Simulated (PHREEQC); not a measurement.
Part of a PHREEQC output (ion-association model, phreeqc.dat) (species under 1e-09 mol/kgw left out):

```
Initial solution 1.

-----------------------------Solution composition------------------------------

	Elements           Molality       Moles

	F                 3.200e-03   3.200e-03
	N(-3)             7.300e-03   7.300e-03
	P                 3.200e-02   3.200e-02

----------------------------Description of solution----------------------------

                                       pH  =   2.103      Charge balance
                                       pe  =   4.000
    Specific Conductance (µS/cm,  25°C)  = 3789
                        Density (g/cm³)  =   0.99890
                               Volume (L)  =   1.00443
                        Activity of water  =   0.999
                 Ionic strength (mol/kgw)  =   1.609e-02
                       Mass of water (kg)  =   1.000e+00
                 Total alkalinity (eq/kg)  =  -2.790e-02
                       Temperature (°C)  =  25.00
                  Electrical balance (eq)  =  -6.403e-11
 Percent error, 100*(Cat-|An|)/(Cat+|An|)  =  -0.00
                               Iterations  =   8
                                  Total H  = 1.111335e+02
                                  Total O  = 5.563422e+01

----------------------------Distribution of species----------------------------

                                               Log       Log       Log    mole V
   Species          Molality    Activity  Molality  Activity     Gamma  cm³/mol

   H+              8.791e-03   7.888e-03    -2.056    -2.103    -0.047      0.00
   H2O             5.551e+01   9.991e-01     1.744    -0.000     0.000     18.07
F             3.200e-03
   HF              2.912e-03   2.923e-03    -2.536    -2.534     0.002     12.50
   F-              2.814e-04   2.471e-04    -3.551    -3.607    -0.056     -1.23
   HF2-            3.145e-06   2.771e-06    -5.502    -5.557    -0.055     22.15
N(-3)         7.300e-03
   NH4+            7.300e-03   6.379e-03    -2.137    -2.195    -0.059     18.04
P             3.200e-02
   H3PO4           1.619e-02   1.625e-02    -1.791    -1.789     0.002     47.41
   H2PO4-          1.581e-02   1.400e-02    -1.801    -1.854    -0.053     33.31
   HPO4-2          1.804e-07   1.102e-07    -6.744    -6.958    -0.214      7.07

------------------------------Saturation indices-------------------------------

  Phase               SI** log IAP   log K(298 K,   1 atm)

  H2(g)           -12.25    -15.36   -3.10  H2
  H2O(g)           -1.50     -0.00    1.50  H2O
  NH3(g)          -11.13     -9.34    1.80  NH3
  O2(g)           -58.78    -61.67   -2.89  O2

**For a gas, SI = log10(fugacity). Fugacity = pressure * phi / 1 atm.
  For ideal gases, phi = 1.
```

Task: What share of the F does its main species hold, and what mean charge does dissolved F carry?

Result: HF holds 91 % of the F; over all its species the charge per F is -0.09.

No solid was allowed to form. Rows of some solids may be left out of the saturation table. The pe isn't typed and stays at its default of 4, so the indices of metals, sulfur and redox gases mean little.
